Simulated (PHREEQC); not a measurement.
Part of a PHREEQC output (ion-association model, wateq4f.dat) (species under 1e-09 mol/kgw left out):

```
Initial solution 1.

-----------------------------Solution composition------------------------------

	Elements           Molality       Moles

	C(4)              1.075e-05   1.075e-05  Equilibrium with CO2(g)
	Cl                3.500e-03   3.500e-03
	Fe(2)             1.100e-03   1.100e-03
	S(6)              1.100e-03   1.100e-03

----------------------------Description of solution----------------------------

                                       pH  =   2.515      Charge balance
                                       pe  =   4.000
                        Activity of water  =   1.000
                 Ionic strength (mol/kgw)  =   7.204e-03
                       Mass of water (kg)  =   1.000e+00
                 Total alkalinity (eq/kg)  =  -3.500e-03
                       Total CO2 (mol/kg)  =   1.075e-05
                       Temperature (°C)  =  25.00
                  Electrical balance (eq)  =   1.779e-12
 Percent error, 100*(Cat-|An|)/(Cat+|An|)  =   0.00
                               Iterations  =   8
                                  Total H  = 1.110159e+02
                                  Total O  = 5.551064e+01

----------------------------Distribution of species----------------------------

                                               Log       Log       Log    mole V
   Species          Molality    Activity  Molality  Activity     Gamma  cm³/mol

   H+              3.308e-03   3.055e-03    -2.480    -2.515    -0.035      0.00
   H2O             5.551e+01   9.998e-01     1.744    -0.000     0.000     18.07
C(4)          1.075e-05
   CO2             1.075e-05   1.077e-05    -4.969    -4.968     0.001     (0)
   HCO3-           1.709e-09   1.567e-09    -8.767    -8.805    -0.038     (0)
Cl            3.500e-03
   Cl-             3.497e-03   3.194e-03    -2.456    -2.496    -0.039     (0)
   FeCl+           3.486e-06   3.194e-06    -5.458    -5.496    -0.038     (0)
Fe(2)         1.100e-03
   Fe+2            1.019e-03   7.245e-04    -2.992    -3.140    -0.148     (0)
   FeSO4           7.542e-05   7.555e-05    -4.123    -4.122     0.001     (0)
   FeCl+           3.486e-06   3.194e-06    -5.458    -5.496    -0.038     (0)
   FeHSO4+         1.659e-06   1.517e-06    -5.780    -5.819    -0.039     (0)
S(6)          1.100e-03
   SO4-2           8.326e-04   5.864e-04    -3.080    -3.232    -0.152     (0)
   HSO4-           1.903e-04   1.742e-04    -3.721    -3.759    -0.038     (0)
   FeSO4           7.542e-05   7.555e-05    -4.123    -4.122     0.001     (0)
   FeHSO4+         1.659e-06   1.517e-06    -5.780    -5.819    -0.039     (0)

------------------------------Saturation indices-------------------------------

  Phase               SI** log IAP   log K(298 K,   1 atm)

  CO2(g)           -3.50     -4.97   -1.47  CO2
  H2(g)           -13.03    -16.18   -3.15  H2
  H2O(g)           -1.51     -0.00    1.51  H2O
  Melanterite      -4.16     -6.37   -2.21  FeSO4:7H2O
  O2(g)           -57.13    -60.02   -2.89  O2
  Siderite         -8.87    -19.76  -10.89  FeCO3
  Siderite(d)(3)   -9.31    -19.76  -10.45  FeCO3

**For a gas, SI = log10(fugacity). Fugacity = pressure * phi / 1 atm.
  For ideal gases, phi = 1.
```

**Question.** What share of the S does its main species hold, and what mean charge does dissolved S carry?

**Answer.** SO4-2 holds 76 % of the S; over all its species the charge per S is -1.69.

This is a speciation only: nothing precipitates in the calculation. Rows of some solids may be left out of the saturation table. The pe isn't typed and stays at its default of 4, so the indices of metals, sulfur and redox gases mean little.
